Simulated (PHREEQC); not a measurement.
PHREEQC input (ion-association model, phreeqc.dat):

```
SOLUTION 1
  temp 25
  units mol/kgw
  pH 7 charge
  Br 0.17
  Cl 0.00224
  Ca 0.00012
  K 0.002
END
```

Output:

```
Initial solution 1.

-----------------------------Solution composition------------------------------

	Elements           Molality       Moles

	Br                1.700e-01   1.700e-01
	Ca                1.200e-04   1.200e-04
	Cl                2.240e-03   2.240e-03
	K                 2.000e-03   2.000e-03

----------------------------Description of solution----------------------------

                                       pH  =   0.865      Charge balance
                                       pe  =   4.000
    Specific Conductance (µS/cm,  25°C)  = 58006
                        Density (g/cm³)  =   1.00661
                               Volume (L)  =   1.00726
                        Activity of water  =   0.994
                 Ionic strength (mol/kgw)  =   1.724e-01
                       Mass of water (kg)  =   1.000e+00
                 Total alkalinity (eq/kg)  =  -1.700e-01
                       Temperature (°C)  =  25.00
                  Electrical balance (eq)  =   2.153e-12
 Percent error, 100*(Cat-|An|)/(Cat+|An|)  =   0.00
                               Iterations  =   7
                                  Total H  = 1.111824e+02
                                  Total O  = 5.550622e+01

----------------------------Distribution of species----------------------------

                                               Log       Log       Log    mole V
   Species          Molality    Activity  Molality  Activity     Gamma  cm³/mol

   H+              1.700e-01   1.366e-01    -0.770    -0.865    -0.095      0.00
   OH-             1.025e-13   7.367e-14   -12.989   -13.133    -0.143     -3.56
   H2O             5.551e+01   9.941e-01     1.744    -0.003     0.000     18.07
Br            1.700e-01
   Br-             1.700e-01   1.203e-01    -0.770    -0.920    -0.150     24.90
Ca            1.200e-04
   Ca+2            1.200e-04   4.018e-05    -3.921    -4.396    -0.475    -17.26
   CaOH+           6.447e-17   4.854e-17   -16.191   -16.314    -0.123     (0)
Cl            2.240e-03
   Cl-             2.240e-03   1.628e-03    -2.650    -2.788    -0.139     18.43
H(0)          2.538e-13
   H2              1.269e-13   1.321e-13   -12.896   -12.879     0.017     28.61
K             2.000e-03
   K+              2.000e-03   1.446e-03    -2.699    -2.840    -0.141      9.32
O(0)          0.000e+00
   O2              0.000e+00   0.000e+00   -66.644   -66.627     0.017     30.40

------------------------------Saturation indices-------------------------------

  Phase               SI** log IAP   log K(298 K,   1 atm)

  H2(g)            -9.78    -12.88   -3.10  H2
  H2O(g)           -1.51     -0.00    1.50  H2O
  O2(g)           -63.73    -66.63   -2.89  O2
  Sylvite          -6.53     -5.63    0.90  KCl

**For a gas, SI = log10(fugacity). Fugacity = pressure * phi / 1 atm.
  For ideal gases, phi = 1.
```

This is a speciation only: nothing precipitates in the calculation. Rows of some solids may be left out of the saturation table. The pe isn't typed and stays at its default of 4, so the indices of metals, sulfur and redox gases mean little.
